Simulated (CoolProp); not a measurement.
A single-stage vapour-compression cycle with R1234yf: evaporating at 226.15 K (dew point), condensing at 286.15 K (bubble point), superheat 10 K, subcooling 8 K, compressor efficiency 0.8, no pressure losses. Each further row changes one setting.

Model: reference Helmholtz-energy equation of state, Lemmon 2022, in CoolProp.

```tsv
case	cooling COP	pressure ratio	discharge temperature (K)	refrigerating effect (kJ/kg)	volumetric capacity (kJ/m³)
as stated	2.42	11.0	309.0	133	344
evaporating temperature 231.15 K	2.78	8.52	306.9	136	449
condensing temperature 281.15 K	2.73	9.41	303.9	139	361
subcooling 13 K	2.54	11.0	309.0	139	361
superheat 20 K	2.46	11.0	319.6	141	349
compressor efficiency 0.7	2.12	11.0	317.0	133	344
```
